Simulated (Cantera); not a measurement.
## Gas-phase reforming

An isothermal, constant-pressure homogeneous reactor starts with CH4 : CO2 : H2 : N2 = 1 : 0.41 : 1.9 : 0.093 (molar parts), at 2173 K and 6.10 bar.

Model: GRI-Mech 3.0 (53 species, 325 reactions), integrated in Cantera. GRI-Mech 3.0 stops at C3 and has no aromatics, soot or wall deposition, so with more carbon than oxygen in the feed, carbon stays in small species such as C2H2 where larger ones or solid carbon would form.

| t (s) | x CH4 | x CO2 | x H2 | x CO | x O2 | x CH2CO |
|---|---|---|---|---|---|---|
| 2.00e-6 | 0.268 | 0.116 | 0.565 | 0.00281 | 6.17e-11 | 2.51e-7 |
| 1.43e-5 | 0.171 | 0.0848 | 0.616 | 0.0263 | 4.98e-10 | 1.06e-5 |
| 0.000103 | 0.0479 | 0.0132 | 0.654 | 0.0897 | 1.26e-9 | 3.91e-5 |
| 0.000737 | 0.0137 | 0.00202 | 0.691 | 0.119 | 6.67e-10 | 2.82e-5 |
| 0.00528 | 0.00735 | 0.000475 | 0.733 | 0.162 | 2.26e-11 | 4.75e-6 |
| 0.0379 | 0.00556 | 4.15e-7 | 0.743 | 0.171 | <1e-12 | 9.92e-7 |
| 0.271 | 0.00556 | 3.64e-7 | 0.743 | 0.171 | <1e-12 | 9.92e-7 |
| 1.95 | 0.00555 | 3.64e-7 | 0.743 | 0.171 | <1e-12 | 9.90e-7 |
| 13.9 | 0.00550 | 3.67e-7 | 0.743 | 0.171 | <1e-12 | 9.81e-7 |
| 100 | 0.00526 | 3.78e-7 | 0.743 | 0.171 | <1e-12 | 9.38e-7 |
x: mole fraction; the columns are a selection and need not sum to one.

Equilibrium at this temperature and pressure: CH4 0.00515, CO2 3.86e-7, H2 0.743, CO 0.171, O2 <1e-12, CH2CO 9.18e-7 (gas phase only).
